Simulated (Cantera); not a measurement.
Charge: 1 mol SiC, 0.033 mol Si, a varied amount of H₂, 0.096 mol C, held at 8.00 Pa.

Method: chemical equilibrium by Gibbs-energy minimisation in Cantera with the NASA 1993 tables (ideal gas, pure condensed phases). Candidate condensed phases: C, C₆H₆, C₇H₈, C₈H₁₈, Si, SiC; 87 gas species. Equilibrium is a limit: real reactors are often held back by kinetics, nucleation or transport.

Task: What condenses at these points (T in K, n(H₂) in mol): (2175, 0.037); (2100, 0.13); (2250, 0.084); (2100, 0.19); (2250, 5.1)?

Result: 
| T (K) | n(H₂) in mol | condensed phases | Si condensed (%) |
|---|---|---|---|
| 2175 | 0.037 | C + SiC | 96.5 |
| 2100 | 0.13 | C + SiC | 97.4 |
| 2250 | 0.084 | C | 0.0 |
| 2100 | 0.19 | C + SiC | 96.2 |
| 2250 | 5.1 | C | 0.0 |
